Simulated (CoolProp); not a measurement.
The fluid at 293.15 K and 0.346 MPa (gas) is heated at constant pressure to 407.7 K. The same conditions are run with several fluids, on thermodynamics alone (safety and materials aside).

Model: reference Helmholtz-energy equation of state of each fluid (R1234yf: Lemmon 2022; ethylene: Smukala 2000; sulfur hexafluoride: Guder 2009; R407C: Lemmon 2003), in CoolProp. Blends and air are pseudo-pure fits.

```csv
fluid,heat (kJ/kg),final density (kg/m³)
R1234yf,116,___
ethylene,___,2.88
sulfur hexafluoride,85.6,___
R407C,___,___
```

Task: Fill in the missing entries.

Result: 
- R1234yf, final density (kg/m³): 11.9
- ethylene, heat (kJ/kg): 199
- sulfur hexafluoride, final density (kg/m³): 15.1
- R407C, heat (kJ/kg): 108
- R407C, final density (kg/m³): 8.96
